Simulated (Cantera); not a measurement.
# Reactions in the system H-N-O-Sr

Standard-state values (1 bar) from the NASA 1993 polynomials, evaluated with Cantera. Values are per mole of reaction as written; species without (g) are pure solids or liquids, kept so even where they would boil at 1 bar.

H₂O₂(g) + Sr → Sr(OH)₂

```csv
T (K),ΔH° (kJ),ΔS° (J/K),ΔG° (kJ),log10 K,condensed phases
825,-796.4,-140.2,-680.7,43.10,"Sr(s), Sr(OH)₂(l)"
1025,-783.1,-125.8,-654.1,33.34,"Sr(s), Sr(OH)₂(l)"
1225,-779.7,-123.3,-628.6,26.80,"Sr(l), Sr(OH)₂(l)"
1425,-769.0,-115.2,-604.8,22.17,"Sr(l), Sr(OH)₂(l)"
1625,-758.8,-108.5,-582.5,18.72,"Sr(l), Sr(OH)₂(l)"
1825,-749.0,-102.8,-561.3,16.07,"Sr(l), Sr(OH)₂(l)"
2025,-739.5,-97.9,-541.3,13.96,"Sr(l), Sr(OH)₂(l)"
```

Sr(OH)₂ + 2 N₂O(g) → H₂(g) + Sr + 4 NO(g)

```csv
T (K),ΔH° (kJ),ΔS° (J/K),ΔG° (kJ),log10 K,condensed phases
825,1138.8,450.3,767.3,-48.58,"Sr(OH)₂(l), Sr(s)"
1025,1124.4,434.7,678.9,-34.60,"Sr(OH)₂(l), Sr(s)"
1225,1119.4,430.7,591.7,-25.23,"Sr(OH)₂(l), Sr(l)"
1425,1106.6,421.0,506.6,-18.57,"Sr(OH)₂(l), Sr(l)"
1625,1093.9,412.7,423.2,-13.60,"Sr(OH)₂(l), Sr(l)"
1825,1081.3,405.4,341.4,-9.77,"Sr(OH)₂(l), Sr(l)"
2025,1068.8,398.9,261.0,-6.73,"Sr(OH)₂(l), Sr(l)"
```
